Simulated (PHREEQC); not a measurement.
Predominance of As at 10 °C: total As 0.0002 mol/kgw, F 0.015, in an inert sodium salt; pH is set by adding NaOH or an inert acid, and the ionic strength runs from 0.055 to 0.18 mol/kgw over the map. No CO2 enters from the air. The second axis is pe, inside the stability field of water, with full redox equilibrium. Only these solids could form: Arsenolite, As_native.  Each point names the form that holds most of the As.

All values are PHREEQC results (ion-association model, wateq4f.dat), not measurements.

Problem. Which form predominates at each of these points? (1) pH 3, pe -1 (Eh -0.06 V); (2) pH 13, pe 4 (Eh 0.22 V); (3) pH 5, pe 15 (Eh 0.84 V); (4) pH 5, pe -3 (Eh -0.17 V); (5) pH 1, pe 5 (Eh 0.28 V).

Solution. (1) As_native (solid); (2) AsO4-3; (3) H2AsO4-; (4) As_native (solid); (5) H3AsO3 (aq).

Phases and species missing from the database can't appear, and slow reactions may keep a real system off this map. Constants without temperature data keep their 25 °C values here.
